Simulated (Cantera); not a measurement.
Input: 1 mol TiO2, 4.9 mol C, 7.8 mol N2, equilibrated at 975 K and 58.0 Pa.

Cantera equilibrium calculation (NASA polynomials, part measured and part estimated; ideal gas, pure solids and liquids). Candidate condensed phases: C, Ti, TiC, TiN, TiO, TiO2, Ti2O3, Ti3O5, Ti4O7; 27 gas species. TiN: taken at fixed stoichiometry. Condensed phases not in the tables: Magnéli phases beyond Ti4O7. Kinetics and transport are ignored.

Base state: N2 0.892, CO 0.108 (mole fractions); condensed: C(graphite) + TiN(s) + Ti4O7(s).

Question: What changes in the equilibrium state with this change: TiO2 replaced by Fe2O3?

Answer: 
```tsv
species	before	after
N2	0.892	0.722
CO	0.108	0.278
CO2	6.49e-6	4.30e-5
C(graphite), mol	3.98	1.90
TiN(s), mol	0.383	0
Ti4O7(s), mol	0.154	0
Fe(α), mol	0	2.00
```
Condensed phases not in the tables: cementite and carbon dissolved in iron. Further candidate phases: Fe, Fe(CO)5, FeO, Fe2O3, Fe3O4.

Question: What changes in the equilibrium state with this change: temperature from 975 K to 1150 K?

Answer: 
```csv
species,before,after
N2,0.892,0.785
CO,0.108,0.215
"C(graphite), mol",3.98,2.90
"TiN(s), mol",0.383,1.00
"Ti4O7(s), mol",0.154,0
```
